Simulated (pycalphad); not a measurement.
Source of the numbers: pycalphad with the COST 507 light-alloy database (1999); pressure 1 atm. The database dates from 1999; later assessments differ in places, in temperatures and in the compounds included. Phase fractions are per mole of atoms. Kinetics are ignored, which matters at the lower temperatures.

Give the equilibrium state of Hf-0.61B (at.%) at 1150 K.


```
T = 1150.00 K, P = 101325 Pa, N = 1 mol of atoms
G = -69813 J/mol, H = 23598 J/mol, S = 81.23 J/(mol K)  (SER reference)
chemical potentials (J/mol): Hf -69177, B -173394
phase             fraction      x(Hf)       x(B)
HCP_A3              0.9890     0.9994   0.000585
BM                  0.0110     0.5000     0.5000
```

Give the equilibrium state of Hf-0.61B (at.%) at 2300 K.


```
T = 2300.00 K, P = 101325 Pa, N = 1 mol of atoms
G = -179647 J/mol, H = 70941 J/mol, S = 108.95 J/(mol K)  (SER reference)
chemical potentials (J/mol): Hf -179303, B -235663
phase             fraction      x(Hf)       x(B)
BCC_A2              0.9929     0.9946     0.0054
LIQUID              0.0071     0.8986     0.1014
```

Database names, with the compositions (at.%) that they take in these runs: BM: Hf 50 B 50. BCC_A2 is bcc; HCP_A3 is hcp.
